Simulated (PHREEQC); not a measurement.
Predominance of Cd at 25 °C: total Cd 0.003 mol/kgw, in an inert sodium salt; pH is set by adding NaOH or an inert acid, and the ionic strength runs from 0.025 to 0.46 mol/kgw over the map. No CO2 enters from the air. The second axis is log10 of total C(4) in mol/kgw; Cd is present as Cd, under 0.21 atm of O2. The run lets Cd(OH)2, Otavite precipitate or redissolve, and no other solid.  Each point names the form that holds most of the Cd.

Computed with PHREEQC (ion-association model, wateq4f.dat).

Question: At log total C(4) = -3.67, how does the predominant form change with pH (grid from 1 to 9, step 0.67)?

Answer: Cd+2 at pH 1 to 8.33; Cd(OH)2 (solid) at pH 9.

Question: At log total C(4) = -2.67, how does the predominant form change with pH (grid from 1 to 9, step 0.67)?

Answer: Cd+2 at pH 1 to 5; Otavite (solid) at pH 5.67 to 9.

Phases and species missing from the database can't appear, and slow reactions may keep a real system off this map.
